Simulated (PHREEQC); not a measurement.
Part of a PHREEQC output (ion-association model, wateq4f.dat) (species under 1e-09 mol/kgw left out):

```
Initial solution 1.

-----------------------------Solution composition------------------------------

	Elements           Molality       Moles

	Br                1.100e-02   1.100e-02
	S(6)              3.400e-04   3.400e-04
	Zn                3.400e-04   3.400e-04

----------------------------Description of solution----------------------------

                                       pH  =   2.006      Charge balance
                                       pe  =   4.000
                        Activity of water  =   1.000
                 Ionic strength (mol/kgw)  =   1.206e-02
                       Mass of water (kg)  =   1.000e+00
                 Total alkalinity (eq/kg)  =  -1.100e-02
                       Temperature (°C)  =  25.00
                  Electrical balance (eq)  =   4.280e-18
 Percent error, 100*(Cat-|An|)/(Cat+|An|)  =   0.00
                               Iterations  =  10
                                  Total H  = 1.110234e+02
                                  Total O  = 5.550758e+01

----------------------------Distribution of species----------------------------

                                               Log       Log       Log    mole V
   Species          Molality    Activity  Molality  Activity     Gamma  cm³/mol

   H+              1.086e-02   9.856e-03    -1.964    -2.006    -0.042      0.00
   H2O             5.551e+01   9.996e-01     1.744    -0.000     0.000     18.07
Br            1.100e-02
   Br-             1.100e-02   9.834e-03    -1.959    -2.007    -0.049     (0)
   ZnBr+           6.302e-07   5.634e-07    -6.201    -6.249    -0.049     (0)
   ZnBr2           2.200e-09   2.206e-09    -8.658    -8.656     0.001     (0)
S(6)          3.400e-04
   SO4-2           1.972e-04   1.273e-04    -3.705    -3.895    -0.190     (0)
   HSO4-           1.363e-04   1.219e-04    -3.866    -3.914    -0.048     (0)
   ZnSO4           6.480e-06   6.498e-06    -5.188    -5.187     0.001     (0)
   Zn(SO4)2-2      1.052e-08   6.722e-09    -7.978    -8.172    -0.194     (0)
Zn            3.400e-04
   Zn+2            3.329e-04   2.178e-04    -3.478    -3.662    -0.184     (0)
   ZnSO4           6.480e-06   6.498e-06    -5.188    -5.187     0.001     (0)
   ZnBr+           6.302e-07   5.634e-07    -6.201    -6.249    -0.049     (0)
   Zn(SO4)2-2      1.052e-08   6.722e-09    -7.978    -8.172    -0.194     (0)
   ZnBr2           2.200e-09   2.206e-09    -8.658    -8.656     0.001     (0)

------------------------------Saturation indices-------------------------------

  Phase               SI** log IAP   log K(298 K,   1 atm)

  Bianchite        -5.79     -7.56   -1.76  ZnSO4:6H2O
  Goslarite        -5.60     -7.56   -1.96  ZnSO4:7H2O
  H2(g)           -12.01    -15.16   -3.15  H2
  H2O(g)           -1.51     -0.00    1.51  H2O
  O2(g)           -59.16    -62.06   -2.89  O2
  Zincite(c)      -10.79      0.35   11.14  ZnO
  Zincosite       -10.57     -7.56    3.01  ZnSO4
  Zn(OH)2-a       -12.10      0.35   12.45  Zn(OH)2
  Zn(OH)2-b       -11.40      0.35   11.75  Zn(OH)2
  Zn(OH)2-c       -11.85      0.35   12.20  Zn(OH)2
  Zn(OH)2-e       -11.15      0.35   11.50  Zn(OH)2
  Zn(OH)2-g       -11.36      0.35   11.71  Zn(OH)2
  Zn2(OH)2SO4     -14.71     -7.21    7.50  Zn2(OH)2SO4
  Zn3O(SO4)2      -33.78    -14.76   19.02  ZnO:2ZnSO4
  Zn4(OH)6SO4     -34.91     -6.51   28.40  Zn4(OH)6SO4
  ZnBr2:2H2O      -12.89     -7.68    5.21  ZnBr2:2H2O
  ZnMetal         -37.42    -11.66   25.76  Zn
  ZnO(a)          -10.96      0.35   11.31  ZnO
  ZnSO4:H2O        -6.99     -7.56   -0.57  ZnSO4:H2O

**For a gas, SI = log10(fugacity). Fugacity = pressure * phi / 1 atm.
  For ideal gases, phi = 1.
```

### Question
What share of the S does its main species hold, and what mean charge does dissolved S carry?

### Answer
SO4-2 holds 58 % of the S; over all its species the charge per S is -1.56.

This is a speciation only: nothing precipitates in the calculation. Complexes and solids missing from the database can't appear. Rows of some solids may be left out of the saturation table. The pe isn't typed and stays at its default of 4, so the indices of metals, sulfur and redox gases mean little.
